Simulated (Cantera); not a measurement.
What does this Cantera script print?

```python
import numpy as np
import cantera as ct

gas_names = """
    C CH CH2 CH3 CH2OH CH3O CH4 CH3OH CN CO CO2 COOH C2 C2H CHCO,ketyl C2H2,acetylene C2H2,vinylidene
    CH2CO,ketene C2H3,vinyl CH3CN CH3CO,acetyl C2H4 C2H4O,ethylen CH3CHO,ethanal CH3COOH (HCOOH)2 C2H5
    C2H6 CH3OCH3 C2H5OH CCN CNC C2N2 C2O C3 C3H3,propargyl C3H4,allene C3H4,propyne C3H4,cyclo-
    C3H5,allyl C3H6,propylene C3H6,cyclo- C3H6O C3H7,n-propyl C3H7,i-propyl C3H8 C3H8O,1propanol
    C3H8O,2propanol C3O2 C4 C4H2 C4H4,1,3-cyclo- C4H6,butadiene C4H6,2-butyne C4H6,cyclo- C4H8,1-butene
    C4H8,cis2-buten C4H8,tr2-butene C4H8,isobutene C4H8,cyclo- (CH3COOH)2 C4H9,n-butyl C4H9,i-butyl
    C4H9,s-butyl C4H9,t-butyl C4H10,isobutane C4H10,n-butane C4N2 C5 C5H6,1,3cyclo- C5H8,cyclo-
    C5H10,1-pentene C5H10,cyclo- C5H11,pentyl C5H11,t-pentyl C5H12,n-pentane C5H12,i-pentane
    CH3C(CH3)2CH3 C6H2 C6H5,phenyl C6H5O,phenoxy C6H6 C6H5OH,phenol C6H10,cyclo- C6H12,1-hexene
    C6H12,cyclo- C6H13,n-hexyl C7H7,benzyl C7H8 C7H8O,cresol C7H14,1-heptene C7H15,n-heptyl
    C7H16,n-heptane C8H8,styrene C8H10,ethylbenz C8H16,1-octene C8H17,n-octyl C8H18,isooctane
    C8H18,n-octane C9H19,n-nonyl C10H8,naphthale C10H21,n-decyl C12H9,o-bipheny C12H10,bipheny H HCN HCO
    HCCN HNC HNCO HNO HNO2 HNO3 HO2 H2 HCHO,formaldehy HCOOH H2O H2O2 N NCO NH NH2 NH3 NH2OH NO NO2 NO3
    N2 N2H2 N2H4 N2O O OH O2 O3 Ti TiO TiO2
""".split()
cond_names = """
    C(gr) C6H6(L) C7H8(L) C8H18(L),n-octa H2O(s) H2O(L) Ti(a) Ti(b) Ti(L) TiC(s) TiC(L) TiN(s) TiN(L)
    TiO(a) TiO(b) TiO(L) TiO2(ru) TiO2(L) Ti2O3(a) Ti2O3(b) Ti2O3(L) Ti3O5(a) Ti3O5(b) Ti3O5(L) Ti4O7(s)
    Ti4O7(L)
""".split()


def load(file, names, dense=False):
    # The tables refer to 1 bar. Condensed volumes are neglected.
    table = {s.name: s for s in ct.Species.list_from_file(file)}
    out = []
    for n in names:
        d = dict(table[n].input_data)
        d["thermo"] = dict(d["thermo"], **{"reference-pressure": 1e5})
        if dense:
            d["equation-of-state"] = {"model": "constant-volume", "density": "1e6 g/cm^3"}
        out.append(ct.Species.from_dict(d))
    return out


gas = ct.Solution(thermo="ideal-gas", species=load("nasa_gas.yaml", gas_names))
cond = {s.name: ct.Solution(thermo="fixed-stoichiometry", species=[s], name=s.name)
        for s in load("nasa_condensed.yaml", cond_names, dense=True)}
atoms = {
    'TiO2': {'Ti': 1, 'O': 2},
    'CH4': {'C': 1, 'H': 4},
    'N2': {'N': 2},
}
top_T = {'C(gr)': 4500}  # K; cautious upper limits of use, not melting points


def equilibrate(T, P, feed):
    n = {}
    for name, mol in feed.items():
        for a, k in atoms[name].items():
            n[a] = n.get(a, 0.0) + k * mol
    gas.TPX = T, P, n
    mass = sum(n.values()) * gas.mean_molecular_weight
    gas.equilibrate("TP")
    valid = [c for c in cond.values() if c.min_temp <= T <= top_T.get(c.name, c.max_temp)]
    mix = ct.Mixture([(gas, mass / gas.mean_molecular_weight)] + [(c, 0.0) for c in valid])
    mix.T, mix.P = T, P
    mix.equilibrate("TP", solver="vcs", rtol=1e-11, max_steps=5000)
    return mix


results = []
feed = {'TiO2': 1, 'CH4': 3, 'N2': 1.2}  # mol
T = 1175  # K
P = 220000  # Pa
mix = equilibrate(T, P, feed)
results.append((T, P, feed, dict(zip(mix.species_names, mix.species_moles))))
print(gas.report(threshold=0.0001))
for i in range(1, mix.n_phases):
    print(f"{mix.phase(i).name:16s} {mix.phase_moles(i):12.5e} mol")
```

Output:

```
       temperature   1175 K
          pressure   2.2e+05 Pa
           density   0.1593 kg/m^3
  mean mol. weight   7.0739 kg/kmol
   phase of matter   gas

                          1 kg             1 kmol
                     ---------------   ---------------
          enthalpy        3.3454e+06        2.3665e+07  J
   internal energy        1.9643e+06        1.3895e+07  J
           entropy             25953        1.8359e+05  J/K
    Gibbs function        -2.715e+07       -1.9206e+08  J
 heat capacity c_p            4630.5             32756  J/K
 heat capacity c_v            3455.1             24441  J/K

                      mass frac. Y      mole frac. X     chem. pot. / RT
                     ---------------   ---------------   ---------------
               CH4          0.060077           0.02649           -36.496
                CO          0.041494          0.010479           -41.122
                H2           0.22598           0.79295           -17.365
               H2O         0.0016139        0.00063372           -56.721
               NH3        0.00033136        0.00013763           -39.189
                N2           0.67037           0.16928           -26.283
     [ +133 minor]        0.00012983        2.9746e-05

C(gr)             2.73782e+00 mol
Ti(b)             0.00000e+00 mol
TiC(s)            0.00000e+00 mol
TiN(s)            0.00000e+00 mol
TiO(a)            0.00000e+00 mol
TiO2(ru)          6.84659e-01 mol
Ti2O3(b)          0.00000e+00 mol
Ti3O5(b)          0.00000e+00 mol
Ti4O7(s)          7.88354e-02 mol
```

Equilibrium computed with Cantera from the NASA thermochemical tables; the gas is ideal and each condensed phase is pure. Mutual solubility and eutectic melting of coexisting phases are not modelled. Condensed phases not in the tables: Magnéli phases beyond Ti4O7.
